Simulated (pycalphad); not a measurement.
## Phase fractions of Zr-62.25Si (at.%)

Source of the numbers: pycalphad with the COST 507 light-alloy database (1999); pressure 1 atm. These are 1990s assessments: newer ones move some temperatures and phases. Amounts are mole fractions of atoms. Kinetics are ignored, which matters at the lower temperatures.

| T (K) | liquid | SIZR | SI2ZR |
|---|---|---|---|
| 2440 | 1.000 | - | - |
| 2360 | 0.818 | 0.182 | - |
| 2280 | ? | ? | - |
| 2200 | 0.533 | 0.467 | - |
| 2120 | 0.469 | 0.531 | - |
| 2040 | 0.424 | 0.576 | - |
| 1960 | 0.391 | 0.609 | - |
| 1880 | - | 0.265 | 0.735 |
| 1800 | - | 0.265 | 0.735 |
| 1720 | - | 0.265 | 0.735 |
| 1640 | - | 0.265 | 0.735 |
| 1560 | - | 0.265 | 0.735 |
| 1480 | - | 0.265 | 0.735 |
| 1400 | - | 0.265 | 0.735 |
| 1320 | - | 0.265 | 0.735 |
| 1240 | - | 0.265 | 0.735 |
| 1160 | - | 0.265 | 0.735 |
| 1080 | - | 0.265 | 0.735 |
| 1000 | - | 0.265 | 0.735 |
| 920 | - | 0.265 | 0.735 |
| 840 | - | 0.265 | 0.735 |
| 760 | - | 0.265 | 0.735 |
| 680 | - | 0.265 | 0.735 |
| 600 | - | 0.265 | 0.735 |
| 520 | - | 0.265 | 0.735 |

**Question.** Complete the blanks.

**Answer.** 
- 2280, liquid: 0.632
- 2280, SIZR: 0.368

Database names, with the compositions (at.%) that they take in these runs: SIZR: Zr 50 Si 50; SI2ZR: Si 67 Zr 33.
